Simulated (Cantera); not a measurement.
A perfectly stirred reactor is fed with C₂H₆ : O₂ : N₂ = 1 : 2.92 : 11 (molar parts), equivalence ratio 1.2, at 101000 Pa; it is adiabatic with a 650 K inlet, and is followed from long to short residence time, starting on the burning branch (τ in s: 0.045, 0.016, 0.0055, 0.0019, 0.00067, 0.00024, 8.2e-05, 2.9e-05, 1e-05).

Cantera simulation using GRI-Mech 3.0 (53 species, 325 reactions); the numbers are that mechanism's predictions, not measurements.

One state of this run: T (K) = 2271; x C₂H₆ = 5.49e-6; x O₂ = 0.00500; x NO = 0.000542; x N₂O = 6.53e-8; x H₂ = 0.0246. x: mole fraction; the columns are a selection and need not sum to one.

Q: Which value of τ (s) does it belong to?
A. 2.9e-5
B. 1.0e-5
C. 0.016
D. 0.0019

A: D, 0.0019
